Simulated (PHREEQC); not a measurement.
Solution (25 °C): 0.0028 mol/kgw NaAsO2, 0.14 mol/kgw NH3 and 0.0063 mol/kgw NaCl. Closed to the air; pH follows from the charge balance.

Computed with PHREEQC (ion-association model, wateq4f.dat).

Problem. The ionic strength comes out as 0.0108 mol/kgw. What activity coefficients do Cl-, OH-, Na+, NH4+, HAsO3-2 get?

Solution. Cl- 0.90, OH- 0.90, Na+ 0.90, NH4+ 0.90, HAsO3-2 0.65.

This is a speciation only: nothing precipitates in the calculation. Complexes and solids missing from the database can't appear.
